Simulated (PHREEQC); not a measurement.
Part of a PHREEQC output (ion-association model, wateq4f.dat) (species under 1e-09 mol/kgw left out):

```
Initial solution 1.

-----------------------------Solution composition------------------------------

	Elements           Molality       Moles

	C(4)              6.050e-02   6.050e-02
	Cl                1.400e-01   1.400e-01
	Na                2.006e-01   2.006e-01
	P                 4.700e-05   4.700e-05

----------------------------Description of solution----------------------------

                                       pH  =   7.683      Charge balance
                                       pe  =   4.000
                        Activity of water  =   0.993
                 Ionic strength (mol/kgw)  =   1.968e-01
                       Mass of water (kg)  =   1.000e+00
                 Total alkalinity (eq/kg)  =   6.055e-02
                       Total CO2 (mol/kg)  =   6.050e-02
                       Temperature (°C)  =  45.00
                  Electrical balance (eq)  =   7.032e-16
 Percent error, 100*(Cat-|An|)/(Cat+|An|)  =   0.00
                               Iterations  =   6
                                  Total H  = 1.110699e+02
                                  Total O  = 5.568635e+01

----------------------------Distribution of species----------------------------

                                               Log       Log       Log    mole V
   Species          Molality    Activity  Molality  Activity     Gamma  cm³/mol

   OH-             2.685e-06   1.879e-06    -5.571    -5.726    -0.155     (0)
   H+              2.620e-08   2.077e-08    -7.582    -7.683    -0.101      0.00
   H2O             5.551e+01   9.933e-01     1.744    -0.003     0.000     18.19
C(4)          6.050e-02
   HCO3-           5.426e-02   4.015e-02    -1.266    -1.396    -0.131     (0)
   NaHCO3          3.118e-03   3.263e-03    -2.506    -2.486     0.020     (0)
   CO2             1.562e-03   1.634e-03    -2.806    -2.787     0.020     (0)
   NaCO3-          1.153e-03   8.531e-04    -2.938    -3.069    -0.131     (0)
   CO3-2           4.109e-04   1.232e-04    -3.386    -3.910    -0.523     (0)
Cl            1.400e-01
   Cl-             1.400e-01   9.866e-02    -0.854    -1.006    -0.152     (0)
Na            2.006e-01
   Na+             1.963e-01   1.445e-01    -0.707    -0.840    -0.133     (0)
   NaHCO3          3.118e-03   3.263e-03    -2.506    -2.486     0.020     (0)
   NaCO3-          1.153e-03   8.531e-04    -2.938    -3.069    -0.131     (0)
   NaHPO4-         4.199e-06   3.107e-06    -5.377    -5.508    -0.131     (0)
P             4.700e-05
   HPO4-2          3.831e-05   1.102e-05    -4.417    -4.958    -0.541     (0)
   H2PO4-          4.486e-06   3.319e-06    -5.348    -5.479    -0.131     (0)
   NaHPO4-         4.199e-06   3.107e-06    -5.377    -5.508    -0.131     (0)
   PO4-3           5.739e-09   3.481e-10    -8.241    -9.458    -1.217     (0)

------------------------------Saturation indices-------------------------------

  Phase               SI** log IAP   log K(318 K,   1 atm)

  CO2(g)           -1.12     -2.79   -1.67  CO2
  H2(g)           -23.37    -26.60   -3.23  H2
  H2O(g)           -1.03     -0.00    1.03  H2O
  Halite           -3.47     -1.85    1.62  NaCl
  Nahcolite        -1.86     -2.24   -0.38  NaHCO3
  Natron           -5.03     -5.62   -0.59  Na2CO3:10H2O
  O2(g)           -30.14    -33.14   -3.01  O2
  Thermonatrite    -5.59     -5.59   -0.00  Na2CO3:H2O
  Trona            -6.21     -7.83   -1.62  NaHCO3:Na2CO3:2H2O

**For a gas, SI = log10(fugacity). Fugacity = pressure * phi / 1 atm.
  For ideal gases, phi = 1.
```

Q: What share of the Na does its main species hold, and what mean charge does dissolved Na carry?

A: Na+ holds 98 % of the Na; over all its species the charge per Na is 0.97.

Precipitation was switched off in this run. Complexes and solids missing from the database can't appear. H3PO4, which wateq4f.dat lacks, is added to it with the constant of phreeqc.dat. Constants without temperature data keep their 25 °C values here. Rows of some solids may be left out of the saturation table. The pe isn't typed and stays at its default of 4, so the indices of metals, sulfur and redox gases mean little. Solids whose constants lack an enthalpy keep their 25 °C log K in the table.
